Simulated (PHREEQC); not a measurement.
Part of a PHREEQC output (ion-association model, phreeqc.dat) (species under 1e-09 mol/kgw left out):

```
Initial solution 1.

-----------------------------Solution composition------------------------------

	Elements           Molality       Moles

	C(4)              1.349e-02   1.349e-02
	Na                9.800e-04   9.800e-04

----------------------------Description of solution----------------------------

                                       pH  =   5.234      Charge balance
                                       pe  =   4.000
    Specific Conductance (µS/cm,  25°C)  = 92
                        Density (g/cm³)  =   0.99722
                               Volume (L)  =   1.00342
                        Activity of water  =   1.000
                 Ionic strength (mol/kgw)  =   9.855e-04
                       Mass of water (kg)  =   1.000e+00
                 Total alkalinity (eq/kg)  =   9.800e-04
                       Total CO2 (mol/kg)  =   1.349e-02
                       Temperature (°C)  =  25.00
                  Electrical balance (eq)  =  -4.212e-14
 Percent error, 100*(Cat-|An|)/(Cat+|An|)  =  -0.00
                               Iterations  =   7
                                  Total H  = 1.110134e+02
                                  Total O  = 5.553418e+01

----------------------------Distribution of species----------------------------

                                               Log       Log       Log    mole V
   Species          Molality    Activity  Molality  Activity     Gamma  cm³/mol

   H+              6.041e-06   5.841e-06    -5.219    -5.234    -0.015      0.00
   OH-             1.795e-09   1.732e-09    -8.746    -8.761    -0.015     -4.11
   H2O             5.551e+01   9.998e-01     1.744    -0.000     0.000     18.07
C(4)          1.349e-02
   CO2             1.250e-02   1.250e-02    -1.903    -1.903     0.000     34.43
   HCO3-           9.855e-04   9.517e-04    -3.006    -3.022    -0.015     24.68
   (CO2)2          2.868e-06   2.868e-06    -5.542    -5.542     0.000     68.87
   NaHCO3          5.060e-07   5.061e-07    -6.296    -6.296     0.000      1.80
   CO3-2           8.787e-09   7.641e-09    -8.056    -8.117    -0.061     -5.27
Na            9.800e-04
   Na+             9.795e-04   9.456e-04    -3.009    -3.024    -0.015     -1.48
   NaHCO3          5.060e-07   5.061e-07    -6.296    -6.296     0.000      1.80

------------------------------Saturation indices-------------------------------

  Phase               SI** log IAP   log K(298 K,   1 atm)

  CO2(g)           -0.43     -1.90   -1.47  CO2
  H2(g)           -18.52    -21.62   -3.10  H2
  H2O(g)           -1.50     -0.00    1.50  H2O
  O2(g)           -46.25    -49.15   -2.89  O2

**For a gas, SI = log10(fugacity). Fugacity = pressure * phi / 1 atm.
  For ideal gases, phi = 1.
```

Question: What share of the C does its main species hold, and what mean charge does dissolved C carry?

Answer: CO2 holds 93 % of the C; over all its species the charge per C is -0.07.

Precipitation was switched off in this run. Rows of some solids may be left out of the saturation table. The pe isn't typed and stays at its default of 4, so the indices of metals, sulfur and redox gases mean little.
